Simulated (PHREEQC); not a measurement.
PHREEQC input (ion-association model, phreeqc.dat):

```
SOLUTION 1
  temp 25
  units mol/kgw
  pH 7 charge
  N(5) 1.101
  Cu(2) 0.55
  Cl 0.000231
  Fe(3) 7.7e-05
END
```

Output (species under 1e-08 mol/kgw left out):

```
Initial solution 1.

-----------------------------Solution composition------------------------------

	Elements           Molality       Moles

	Cl                2.310e-04   2.310e-04
	Cu(2)             5.500e-01   5.500e-01
	Fe(3)             7.700e-05   7.700e-05
	N(5)              1.101e+00   1.101e+00

----------------------------Description of solution----------------------------

                                       pH  =   3.107      Charge balance
                                       pe  =   4.000
    Specific Conductance (µS/cm,  25°C)  = 63319
                        Density (g/cm³)  =   1.07815
                               Volume (L)  =   1.02327
                        Activity of water  =   0.972
                 Ionic strength (mol/kgw)  =   1.651e+00
                       Mass of water (kg)  =   1.000e+00
                 Total alkalinity (eq/kg)  =  -1.154e-03
                       Temperature (°C)  =  25.00
                  Electrical balance (eq)  =   1.372e-14
 Percent error, 100*(Cat-|An|)/(Cat+|An|)  =   0.00
                               Iterations  =  11
                                  Total H  = 1.110136e+02
                                  Total O  = 5.880929e+01

----------------------------Distribution of species----------------------------

                                               Log       Log       Log    mole V
   Species          Molality    Activity  Molality  Activity     Gamma  cm³/mol

   H+              1.069e-03   7.809e-04    -2.971    -3.107    -0.137      0.00
   H2O             5.551e+01   9.719e-01     1.744    -0.012     0.000     18.07
Cl            2.310e-04
   Cl-             1.810e-04   1.064e-04    -3.742    -3.973    -0.231     19.19
   CuCl+           4.999e-05   2.852e-05    -4.301    -4.545    -0.244      3.30
   FeCl+2          2.203e-08   3.164e-09    -7.657    -8.500    -0.843     (0)
Cu(2)         5.500e-01
   Cu+2            5.499e-01   9.959e-02    -0.260    -1.002    -0.742    -24.79
   CuCl+           4.999e-05   2.852e-05    -4.301    -4.545    -0.244      3.30
   CuOH+           2.173e-06   1.240e-06    -5.663    -5.907    -0.244     (0)
   Cu2(OH)2+2      9.210e-07   6.723e-07    -6.036    -6.172    -0.137     (0)
Fe(3)         7.700e-05
   FeOH+2          5.511e-05   7.914e-06    -4.259    -5.102    -0.843     (0)
   Fe+3            1.669e-05   9.849e-07    -4.778    -6.007    -1.229     (0)
   Fe(OH)2+        5.168e-06   3.262e-06    -5.287    -5.487    -0.200     (0)
   FeCl+2          2.203e-08   3.164e-09    -7.657    -8.500    -0.843     (0)
N(5)          1.101e+00
   NO3-            1.101e+00   5.657e-01     0.042    -0.247    -0.289     30.82

------------------------------Saturation indices-------------------------------

  Phase               SI** log IAP   log K(298 K,   1 atm)

  Fe(OH)3(a)       -1.61      3.28    4.89  Fe(OH)3
  Goethite          4.29      3.29   -1.00  FeOOH
  H2(g)           -14.26    -17.36   -3.10  H2
  H2O(g)           -1.52     -0.01    1.50  H2O
  Hematite         10.60      6.59   -4.01  Fe2O3
  O2(g)           -54.78    -57.68   -2.89  O2

**For a gas, SI = log10(fugacity). Fugacity = pressure * phi / 1 atm.
  For ideal gases, phi = 1.
```

Precipitation was switched off in this run. Saturation is exceeded, for instance for Hematite (slow to form), Goethite (slow to form); the values hold only as long as no solid forms. The ionic strength is past about 0.7 mol/kgw, beyond the range of this activity model, so the values are rough. Rows of some solids may be left out of the saturation table. The pe isn't typed and stays at its default of 4, so the indices of metals, sulfur and redox gases mean little.
